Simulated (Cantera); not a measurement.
A freely propagating, adiabatic, planar premixed flame of C2H4 : O2 : N2 = 1 : 2.73 : 10.3 (molar parts), equivalence ratio 1.1, unburnt at 623 K and 0.940 bar; mixture-averaged transport, grid criteria slope 0.08 and curve 0.16, no radiation.

Cantera simulation using GRI-Mech 3.0 (53 species, 325 reactions); the numbers are that mechanism's predictions, not measurements. GRI-Mech 3.0 was tuned for natural gas; its chemistry of ethylene as a main component is partial and can be far from experiment. Burning velocities carry a grid error of a few per cent, more on coarse grids.

What does this change do: N2 10.3 to 13 parts?


```
quantity                    before     after
------------------------  --------  --------
laminar burning velocity  296 cm/s  225 cm/s
thermal thickness         0.241 mm  0.290 mm
peak x(CH2CO)              0.00363   0.00274
peak x(C2H)                1.38e-5   6.03e-6
peak x(CH2)               0.000132   8.43e-5
```

What does this change do: C2H4 1 to 1.3 parts?


```csv
quantity,before,after
laminar burning velocity,296 cm/s,275 cm/s
thermal thickness,0.241 mm,0.242 mm
peak x(CH2CO),0.00363,0.00474
peak x(C2H),1.38e-5,3.21e-5
peak x(CH2),0.000132,0.000210
```
